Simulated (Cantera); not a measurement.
Charge: 1 mol CHF₃, 0.044 mol CH₄, equilibrated at 898 K and 57.0 mbar.

Cantera equilibrium calculation (NASA polynomials, part measured and part estimated; ideal gas, pure solids and liquids). Candidate condensed phases: C, C₆H₆, C₇H₈, C₈H₁₈; 95 gas species. Condensed phases not in the tables: fluorocarbon polymer. Gases not in the tables: C₂F₆ and larger saturated fluorocarbons. Rates play no part.

Base state: HF 0.721, CF₄ 0.279 (mole fractions); condensed: C(graphite).

Q: What changes in the equilibrium state with this change: CH₄ from 0.044 to 1.7 mol?

A: 
```tsv
species	before	after
HF	0.721	0.558
H₂	<1e-9	0.439
CH₄	<1e-9	0.00352
CF₄	0.279	<1e-9
C(graphite), mol	0.588	2.68
```
